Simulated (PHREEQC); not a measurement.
PHREEQC input (ion-association model, phreeqc.dat):

```
SOLUTION 1
  temp 25
  units mmol/kgw
  pH 7 charge
  S(-2) 19
  N(-3) 19
  C(4) 1 CO2(g) -3.5
END
```

Output (species under 1e-10 mol/kgw left out):

```
Initial solution 1.

-----------------------------Solution composition------------------------------

	Elements           Molality       Moles

	C(4)              5.369e-04   5.369e-04  Equilibrium with CO2(g)
	N(-3)             1.900e-02   1.900e-02
	S(-2)             1.900e-02   1.900e-02

----------------------------Description of solution----------------------------

                                       pH  =   7.983      Charge balance
                                       pe  =   4.000
    Specific Conductance (µS/cm,  25°C)  = 2296
                        Density (g/cm³)  =   0.99727
                               Volume (L)  =   1.00374
                        Activity of water  =   0.999
                 Ionic strength (mol/kgw)  =   1.814e-02
                       Mass of water (kg)  =   1.000e+00
                 Total alkalinity (eq/kg)  =   1.900e-02
                       Total CO2 (mol/kg)  =   5.369e-04
                       Temperature (°C)  =  25.00
                  Electrical balance (eq)  =  -3.580e-13
 Percent error, 100*(Cat-|An|)/(Cat+|An|)  =  -0.00
                               Iterations  =   5
                                  Total H  = 1.111085e+02
                                  Total O  = 5.550782e+01

----------------------------Distribution of species----------------------------

                                               Log       Log       Log    mole V
   Species          Molality    Activity  Molality  Activity     Gamma  cm³/mol

   OH-             1.116e-06   9.730e-07    -5.952    -6.012    -0.059     -3.99
   H+              1.164e-08   1.040e-08    -7.934    -7.983    -0.049      0.00
   H2O             5.551e+01   9.993e-01     1.744    -0.000     0.000     18.07
C(4)          5.369e-04
   HCO3-           5.227e-04   4.601e-04    -3.282    -3.337    -0.055     24.82
   CO2             1.072e-05   1.076e-05    -4.970    -4.968     0.002     34.43
   CO3-2           3.459e-06   2.075e-06    -5.461    -5.683    -0.222     -4.88
N(-3)         1.900e-02
   NH4+            1.814e-02   1.573e-02    -1.741    -1.803    -0.062     18.05
   NH3             8.588e-04   8.624e-04    -3.066    -3.064     0.002     24.42
S(-2)         1.900e-02
   HS-             1.761e-02   1.536e-02    -1.754    -1.814    -0.059     20.70
   H2S             1.390e-03   1.396e-03    -2.857    -2.855     0.002     37.16
   S-2             2.995e-07   1.784e-07    -6.524    -6.749    -0.225     (0)

------------------------------Saturation indices-------------------------------

  Phase               SI** log IAP   log K(298 K,   1 atm)

  CO2(g)           -3.50     -4.97   -1.47  CO2	 Pressure   0.0 atm, phi 1.000
  H2(g)           -24.02    -27.12   -3.10  H2
  H2O(g)           -1.50     -0.00    1.50  H2O
  H2S(g)           -1.80     -9.80   -7.99  H2S
  NH3(g)           -4.86     -3.06    1.80  NH3
  O2(g)           -35.26    -38.15   -2.89  O2
  Sulfur           16.23     21.11    4.88  S

**For a gas, SI = log10(fugacity). Fugacity = pressure * phi / 1 atm.
  For ideal gases, phi = 1.
```

Precipitation was switched off in this run. Complexes and solids missing from the database can't appear. Rows of some solids may be left out of the saturation table. The pe isn't typed and stays at its default of 4, so the indices of metals, sulfur and redox gases mean little.
